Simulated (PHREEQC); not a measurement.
Sulfide liquor: an equilibrium model

A solution holds 0.047 mol H2S and 0.0028 mol FeCl2 per kg of water, at 20 °C. Closed to the air; pH follows from the charge balance.

The numbers come from PHREEQC with the ion-association model, wateq4f.dat.

Q: Give the saturation index SI = log(IAP/K) of Mackinawite (FeS), FeS(ppt) (FeS), before anything precipitates. Which could form?

A: Mackinawite +0.36; FeS(ppt) -0.37. Supersaturated: Mackinawite. (pH 3.40.)

A positive SI says that a solid can form, not how fast.
